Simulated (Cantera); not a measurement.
Cantera with NASA thermochemical tables; ideal gases at 1 bar, condensed phases pure. Values are per mole of reaction as written; species without (g) are pure solids or liquids, kept so even where they would boil at 1 bar.

**Question.** Between 723 and 973 K, where is each reaction favourable under standard conditions?
- 6 Cl(g) + 3 Ti + O3(g) ⇌ 3 TiOCl2(g)
- O3(g) + 2 TiCl3 ⇌ 6 Cl(g) + Ti2O3

**Answer.** 
- 6 Cl(g) + 3 Ti + O3(g) ⇌ 3 TiOCl2(g): ΔG° is -2240 kJ at 723 K and -2141 kJ at 973 K; it stays negative (K > 1). ΔH° is -2530 kJ and ΔS° -399 J/K at 973 K.
- O3(g) + 2 TiCl3 ⇌ 6 Cl(g) + Ti2O3: ΔG° is 108 kJ at 723 K and -33 kJ at 973 K; it changes sign between 898 and 923 K. ΔH° is 519 kJ and ΔS° 568 J/K at 973 K.
